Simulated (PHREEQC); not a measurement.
0.1 mol of Matlockite (PbClF) is brought to equilibrium with 1 kg of water, at 25 °C under several pressures of CO2. O2 is buffered at 0.21 atm. Only these solids could form: Matlockite, PbF2, Litharge, Cerrusite, Hydrocerrusite, Cotunnite, Laurionite.

Computed with PHREEQC (ion-association model, wateq4f.dat).

Predict pH, CO2 (mol/kgw) at log pCO2 (atm) = -4, -3.5, -3, -1.5, -1.


```csv
log pCO2 (atm),pH,CO2 (mol/kgw)
-4,5.57,3.40e-6
-3.5,5.50,1.08e-5
-3,5.37,3.40e-5
-1.5,4.72,0.00108
-1,4.47,0.00340
```

Species that the database lacks are ignored.
